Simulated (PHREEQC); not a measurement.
Part of a PHREEQC output (ion-association model, phreeqc.dat) (species under 1e-09 mol/kgw left out):

```
Initial solution 1.

-----------------------------Solution composition------------------------------

	Elements           Molality       Moles

	F                 2.100e-02   2.100e-02

----------------------------Description of solution----------------------------

                                       pH  =   2.567      Charge balance
                                       pe  =   4.000
    Specific Conductance (µS/cm,  55°C)  = 1944
                        Density (g/cm³)  =   0.98587
                               Volume (L)  =   1.01476
                        Activity of water  =   1.000
                 Ionic strength (mol/kgw)  =   2.867e-03
                       Mass of water (kg)  =   1.000e+00
                 Total alkalinity (eq/kg)  =  -2.100e-02
                       Temperature (°C)  =  55.00
                  Electrical balance (eq)  =  -2.401e-15
 Percent error, 100*(Cat-|An|)/(Cat+|An|)  =  -0.00
                               Iterations  =   8
                                  Total H  = 1.110334e+02
                                  Total O  = 5.550622e+01

----------------------------Distribution of species----------------------------

                                               Log       Log       Log    mole V
   Species          Molality    Activity  Molality  Activity     Gamma  cm³/mol

   H+              2.867e-03   2.707e-03    -2.543    -2.567    -0.025      0.00
   H2O             5.551e+01   9.996e-01     1.744    -0.000     0.000     18.28
F             2.100e-02
   HF              1.792e-02   1.794e-02    -1.747    -1.746     0.000     13.45
   F-              2.658e-03   2.497e-03    -2.575    -2.603    -0.027     -1.61
   HF2-            2.085e-04   1.960e-04    -3.681    -3.708    -0.027     22.65

------------------------------Saturation indices-------------------------------

  Phase               SI** log IAP   log K(328 K,   1 atm)

  H2(g)           -13.26    -16.40   -3.14  H2
  H2O(g)           -0.81     -0.00    0.81  H2O
  O2(g)           -47.73    -50.78   -3.05  O2

**For a gas, SI = log10(fugacity). Fugacity = pressure * phi / 1 atm.
  For ideal gases, phi = 1.
```

Q: What share of the F does its main species hold, and what mean charge does dissolved F carry?

A: HF holds 85 % of the F; over all its species the charge per F is -0.14.

No solid was allowed to form. Away from 25 °C the constants follow the database's enthalpies or fits; those with neither stay at their 25 °C values. Rows of some solids may be left out of the saturation table. The pe isn't typed and stays at its default of 4, so the indices of metals, sulfur and redox gases mean little. The printed conductance leaves out ions that have no diffusion coefficient in the database. Solids whose constants lack an enthalpy keep their 25 °C log K in the table.
